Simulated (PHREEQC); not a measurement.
Solution A (2.1 mmol/kgw CaCl2, 0.46 mmol/kgw NaF and 1.4 mmol/kgw KCl) is mixed with solution B (0.099 mol Cu(NO3)2 and 4e-05 mol NaCl per kg of water) at 70 °C; shares are by mass of water, 1 kg in all. Oxygen alone is held at its pressure in air (log pO2 = -0.68). CO2 from the air is kept out. No solid was allowed to form.

Computed with PHREEQC (ion-association model, wateq4f.dat).

Predict pH, F- (mol/kgw), CuF+ (mol/kgw) at share of solution B = 0.15, 0.35, 0.5, 0.75, 0.95.


```
share of solution B    pH  F- (mol/kgw)  CuF+ (mol/kgw)
-------------------  ----  ------------  --------------
0.15                 4.23      0.000290         4.78e-5
0.35                 3.98      0.000188         5.83e-5
0.5                  3.88      0.000133         5.28e-5
0.75                 3.77       6.00e-5         3.11e-5
0.95                 3.70       1.13e-5         6.78e-6
```

Along this series the solution becomes supersaturated in solids that the run did not let form, among them Fluorite, Tenorite, Atacamite. Complexes and solids missing from the database can't appear. Away from 25 °C the constants follow the database's enthalpies or fits; those with neither stay at their 25 °C values.
